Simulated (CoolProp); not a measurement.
A single-stage vapour-compression cycle with the fluid: evaporating at 205.15 K (dew point), condensing at 271.15 K (bubble point), superheat 2 K, subcooling 2 K, compressor efficiency 0.75, no pressure losses. The same conditions are run with several fluids, on thermodynamics alone (safety and materials aside).

Computed with CoolProp (reference Helmholtz-energy equation of state of each fluid (R22: Kamei 1995; fluoroethane (R161): Wu 2012; C3F8 (R218): Lemmon 2006; R13: Platzer 1990; R125: Lemmon 2005; R1123: Akasaka 2020)). The equations of Platzer and Polt are older, rougher fits.

| fluid | cooling COP | pressure ratio | discharge temperature (K) | refrigerating effect (kJ/kg) | volumetric capacity (kJ/m³) |
|---|---|---|---|---|---|
| R22 | 1.79 | 20.1 | 370.1 | 180 | 213 |
| fluoroethane (R161) | 1.81 | 20.8 | 363.6 | 331 | 183 |
| C3F8 (R218) | 1.42 | 20.4 | 271.1 | 54.3 | 115 |
| R13 | 1.49 | 9.51 | 313.2 | 78.2 | 997 |
| R125 | 1.65 | 18.5 | 302.5 | 102 | 247 |
| R1123 | 1.69 | 14.5 | 327.5 | 146 | 502 |

The compression ends wet for: C3F8 (R218).
